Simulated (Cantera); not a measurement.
Charge: 1 mol Si₃N₄, 1.9 mol CO₂, 190 mol N₂.

Cantera equilibrium calculation (NASA polynomials, part measured and part estimated; ideal gas, pure solids and liquids). Candidate condensed phases: C, Si, SiC, SiO₂, Si₂N₂O, Si₃N₄; 34 gas species. Mutual solubility and eutectic melting of coexisting phases are not modelled. The tables hold silica as quartz up to 1696 K and as liquid above; real silica turns to tridymite and cristobalite and melts near 1996 K. Kinetics and transport are ignored.

Q: What condenses at these points (T in K, P in Pa): (1675, 10); (1675, 1); (1675, 1000); (1475, 10); (1325, 100000); (1225, 1000000); (1425, 1); (1675, 100)?

A: 
```
T (K)  P in Pa   condensed phases  Si condensed (%)
-----  -------  -----------------  ----------------
1675        10                SiC              14.3
1675         1           gas only               0.0
1675      1000             Si₂N₂O              73.3
1475        10       SiC + Si₂N₂O              44.5
1325    100000      SiO₂ + Si₂N₂O             100.0
1225   1000000  C + SiO₂ + Si₂N₂O             100.0
1425         1                SiC              18.2
1675       100                SiC              17.9
```
